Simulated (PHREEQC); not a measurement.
Na2CO3 is added in steps, without added water, to 1 kg of water holding 0.01 mol/kgw HF, 0.001 mol/kgw K2HPO4 and 0.0062 mol/kgw NaCl, at 20 °C. O2 is buffered at 0.21 atm. No CO2 enters from the air. Only these solids could form: Halite, Nahcolite, Natron.

Base run: PHREEQC, ion-association model, wateq4f.dat. Each further column changes one thing. The table gives H2PO4- (mol/kgw).

| Na2CO3 added (mol) | base | K2HPO4 from 0.001 to 0.0005 mol/kgw | temperature from 20 to 35 °C | temperature from 20 to 50 °C | no solid may form |
|---|---|---|---|---|---|
| 0 | 0.000820 | 0.000399 | 0.000814 | 0.000813 | 0.000820 |
| 0.001313 | 0.000900 | 0.000442 | 0.000901 | 0.000906 | 0.000900 |
| 0.002625 | 0.000954 | 0.000472 | 0.000956 | 0.000959 | 0.000954 |
| 0.003938 | 0.000988 | 0.000491 | 0.000988 | 0.000989 | 0.000988 |
| 0.00525 | 0.000932 | 0.000478 | 0.000936 | 0.000934 | 0.000932 |
| 0.006562 | 0.000778 | 0.000408 | 0.000789 | 0.000785 | 0.000778 |
| 0.007437 | 0.000640 | 0.000343 | 0.000655 | 0.000649 | 0.000640 |
| 0.00875 | 0.000364 | 0.000205 | 0.000379 | 0.000376 | 0.000364 |
| 0.01006 | 4.06e-5 | 2.18e-5 | 5.12e-5 | 6.19e-5 | 4.06e-5 |
| 0.01137 | 5.79e-6 | 2.91e-6 | 8.43e-6 | 1.20e-5 | 5.79e-6 |
| 0.01269 | 3.02e-6 | 1.52e-6 | 4.46e-6 | 6.46e-6 | 3.02e-6 |
| 0.014 | 2.05e-6 | 1.03e-6 | 3.05e-6 | 4.46e-6 | 2.05e-6 |

H3PO4, which wateq4f.dat lacks, is added to it with the constant of phreeqc.dat. Constants without temperature data keep their 25 °C values here.
